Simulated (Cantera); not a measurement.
Cantera run:

```python
import numpy as np
import cantera as ct

gas_names = [...]  # 139 gases of nasa_gas.yaml made of C, Cu, H, N, O
cond_names = """
    C(gr) C6H6(L) C7H8(L) C8H18(L),n-octa Cu(cr) Cu(L) CuO(s) CuO2H2(s) Cu2O(s) Cu2O(L) H2O(s) H2O(L)
""".split()


# ... load() reads the species with a 1 bar reference pressure and builds the phases ...
atoms = {
    'Cu2O': {'Cu': 2, 'O': 1},
    'CO': {'C': 1, 'O': 1},
    'N2': {'N': 2},
    'CH4': {'C': 1, 'H': 4},
}
top_T = {'C(gr)': 4500, 'CuO(s)': 1390}  # K; cautious upper limits of use, not melting points


# ... equilibrate(T, P, feed) seeds the gas with the atoms and calls Mixture.equilibrate('TP', solver="vcs", rtol=1e-11, max_steps=5000) ...
results = []
feed = {'Cu2O': 1, 'CO': 0.93, 'N2': 0.13, 'CH4': 5.8}  # mol
T = 1498.15  # K
for P in [10, 36, 130, 460, 1700, 6000, 22000, 77000, 280000, 1000000]:
    mix = equilibrate(T, P, feed)
    results.append((T, P, feed, dict(zip(mix.species_names, mix.species_moles))))
    x = sorted(zip(gas.X, gas.species_names), reverse=True)
    print(f"T = {T:g} K  P = {P:g} Pa  gas = {mix.phase_moles(0):.4g} mol")
    print("   x: " + "  ".join(f"{s} {v:.3e}" for v, s in x if v > 1e-05))
    print("   condensed (mol): " + ("  ".join(f"{mix.phase(i).name} {mix.phase_moles(i):.4g}"
          for i in range(1, mix.n_phases) if mix.phase_moles(i) > 1e-12) or "none"))
```

Output:

```
T = 1498.15 K  P = 10 Pa  gas = 14.86 mol
   x: H2 7.800e-01  CO 1.299e-01  Cu 7.972e-02  N2 8.707e-03  H 1.520e-03  HCN 8.599e-05  Cu2 3.087e-05
   condensed (mol): C(gr) 4.798  Cu(L) 0.8148
T = 1498.15 K  P = 36 Pa  gas = 13.98 mol
   x: H2 8.296e-01  CO 1.381e-01  Cu 2.214e-02  N2 9.256e-03  H 8.264e-04  HCN 9.143e-05
   condensed (mol): C(gr) 4.798  Cu(L) 1.69
T = 1498.15 K  P = 130 Pa  gas = 13.75 mol
   x: H2 8.435e-01  CO 1.404e-01  N2 9.409e-03  Cu 6.132e-03  H 4.385e-04  HCN 9.296e-05
   condensed (mol): C(gr) 4.798  Cu(L) 1.916
T = 1498.15 K  P = 460 Pa  gas = 13.69 mol
   x: H2 8.474e-01  CO 1.410e-01  N2 9.452e-03  Cu 1.733e-03  H 2.337e-04  HCN 9.339e-05
   condensed (mol): C(gr) 4.798  Cu(L) 1.976
T = 1498.15 K  P = 1700 Pa  gas = 13.67 mol
   x: H2 8.486e-01  CO 1.412e-01  N2 9.465e-03  Cu 4.689e-04  H 1.216e-04  HCN 9.351e-05  CH4 3.174e-05
   condensed (mol): C(gr) 4.798  Cu(L) 1.994
T = 1498.15 K  P = 6000 Pa  gas = 13.66 mol
   x: H2 8.488e-01  CO 1.413e-01  N2 9.469e-03  Cu 1.329e-04  CH4 1.121e-04  HCN 9.355e-05  H 6.475e-05  H2O 1.252e-05
   condensed (mol): C(gr) 4.797  Cu(L) 1.998
T = 1498.15 K  P = 22000 Pa  gas = 13.65 mol
   x: H2 8.486e-01  CO 1.413e-01  N2 9.473e-03  CH4 4.108e-04  HCN 9.355e-05  H2O 4.591e-05  Cu 3.623e-05  H 3.381e-05
   condensed (mol): C(gr) 4.794  Cu(L) 2
T = 1498.15 K  P = 77000 Pa  gas = 13.64 mol
   x: H2 8.474e-01  CO 1.413e-01  N2 9.483e-03  CH4 1.434e-03  H2O 1.605e-04  HCN 9.354e-05  H 1.806e-05  CO2 1.038e-05  Cu 1.035e-05
   condensed (mol): C(gr) 4.781  Cu(L) 2
T = 1498.15 K  P = 280000 Pa  gas = 13.58 mol
   x: H2 8.431e-01  CO 1.414e-01  N2 9.518e-03  CH4 5.161e-03  H2O 5.812e-04  HCN 9.347e-05  CO2 3.780e-05  NH3 1.317e-05
   condensed (mol): C(gr) 4.737  Cu(L) 2
T = 1498.15 K  P = 1e+06 Pa  gas = 13.39 mol
   x: H2 8.284e-01  CO 1.418e-01  CH4 1.779e-02  N2 9.637e-03  H2O 2.045e-03  CO2 1.357e-04  HCN 9.323e-05  NH3 4.610e-05  C2H4 1.758e-05
   condensed (mol): C(gr) 4.589  Cu(L) 2
```

Method: chemical equilibrium by Gibbs-energy minimisation in Cantera with the NASA 1993 tables (ideal gas, pure condensed phases).
